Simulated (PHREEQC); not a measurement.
Part of a PHREEQC output (ion-association model, wateq4f.dat) (species under 1e-09 mol/kgw left out):

```
Initial solution 1.

-----------------------------Solution composition------------------------------

	Elements           Molality       Moles

	F                 5.160e-01   5.160e-01
	Si                8.600e-02   8.600e-02

----------------------------Description of solution----------------------------

                                       pH  =   0.870      Charge balance
                                       pe  =   4.000
                        Activity of water  =   0.996
                 Ionic strength (mol/kgw)  =   2.551e-01
                       Mass of water (kg)  =   1.000e+00
                 Total alkalinity (eq/kg)  =  -5.160e-01
                       Temperature (°C)  =   3.20
                  Electrical balance (eq)  =   1.179e-11
 Percent error, 100*(Cat-|An|)/(Cat+|An|)  =   0.00
                               Iterations  =  11
                                  Total H  = 1.111923e+02
                                  Total O  = 5.551014e+01

----------------------------Distribution of species----------------------------

                                               Log       Log       Log    mole V
   Species          Molality    Activity  Molality  Activity     Gamma  cm³/mol

   H+              1.701e-01   1.350e-01    -0.769    -0.870    -0.100      0.00
   H2O             5.551e+01   9.955e-01     1.744    -0.002     0.000     18.02
F             5.160e-01
   SiF6-2          8.502e-02   2.413e-02    -1.070    -1.617    -0.547     (0)
   HF              5.471e-03   5.802e-03    -2.262    -2.236     0.026     (0)
   H2F2            1.745e-04   1.851e-04    -3.758    -3.733     0.026     (0)
   F-              5.993e-05   4.164e-05    -4.222    -4.381    -0.158     (0)
   HF2-            1.057e-06   7.347e-07    -5.976    -6.134    -0.158     (0)
Si            8.600e-02
   SiF6-2          8.502e-02   2.413e-02    -1.070    -1.617    -0.547     (0)
   H4SiO4          9.803e-04   1.040e-03    -3.009    -2.983     0.026     (0)

------------------------------Saturation indices-------------------------------

  Phase               SI** log IAP   log K(276 K,   1 atm)

  Chalcedony        0.85     -2.98   -3.82  SiO2
  Cristobalite      0.93     -2.98   -3.91  SiO2
  H2(g)            -9.74    -12.79   -3.05  H2
  H2O(g)           -2.12     -0.00    2.12  H2O
  O2(g)           -71.70    -74.40   -2.70  O2
  Quartz            1.35     -2.98   -4.33  SiO2
  Silicagel         0.30     -2.98   -3.27  SiO2
  SiO2(a)          -0.07     -2.98   -2.91  SiO2

**For a gas, SI = log10(fugacity). Fugacity = pressure * phi / 1 atm.
  For ideal gases, phi = 1.
```

What share of the F does its main species hold, and what mean charge does dissolved F carry?

SiF6-2 holds 99 % of the F; over all its species the charge per F is -0.33.

No solid was allowed to form. Saturation is exceeded, for instance for Quartz (slow to form), Chalcedony (slow to form); the values hold only as long as no solid forms. Complexes and solids missing from the database can't appear. Constants without temperature data keep their 25 °C values here. SiF6-2 is the database's only silicon fluoride. Rows of some solids may be left out of the saturation table. The pe isn't typed and stays at its default of 4, so the indices of metals, sulfur and redox gases mean little. Solids whose constants lack an enthalpy keep their 25 °C log K in the table.
